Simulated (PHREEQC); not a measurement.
Model water analysis in mg/kgw, 20 °C, pH 5.98, pe 9.6:

| constituent | mg/kgw |
|---|---|
| Na | 0.475 |
| K | 0.00167 |
| Ca | 0.948 |
| Mg | 4.93 |
| Cl | 0.801 |
| S(6) as SO4 | 9.14 |
| Alkalinity as HCO3 | 15.6 |
| Pb | 1.96 |
| Ba | 0.656 |
| O(0) (dissolved oxygen) | 0.0126 |
| Cd | 0.807 |
| F | 0.00761 |

Valence states are taken as typed.

All values are PHREEQC results (ion-association model, wateq4f.dat), not measurements.

```json
{
  "ionic_strength": "0.000815 mol/kgw",
  "charge_balance_error": "4.9 %"
}
```

| species | molality | activity | log γ |
|---|---|---|---|
| CO2 | 0.000617 | 0.000618 | 0.000 |
| HCO3- | 0.000253 | 0.000245 | -0.014 |
| Mg+2 | 0.000199 | 0.000176 | -0.055 |
| SO4-2 | 9.13e-5 | 8.04e-5 | -0.055 |
| Ca+2 | 2.33e-5 | 2.05e-5 | -0.055 |
| Cl- | 2.26e-5 | 2.19e-5 | -0.014 |
| Na+ | 2.07e-5 | 2.00e-5 | -0.014 |
| Cd+2 | 6.98e-6 | 6.14e-6 | -0.056 |
| Pb+2 | 6.83e-6 | 6.01e-6 | -0.056 |
| Ba+2 | 4.60e-6 | 4.06e-6 | -0.055 |
| MgSO4 | 2.91e-6 | 2.91e-6 | 0.000 |
| PbHCO3+ | 1.21e-6 | 1.17e-6 | -0.014 |
| H+ | 1.08e-6 | 1.05e-6 | -0.013 |
| PbCO3 | 1.03e-6 | 1.03e-6 | 0.000 |
| MgHCO3+ | 5.10e-7 | 4.94e-7 | -0.014 |

This is a speciation only: nothing precipitates in the calculation. Examples of supersaturated solids here: Barite. Others may be too. Complexes and solids missing from the database can't appear.
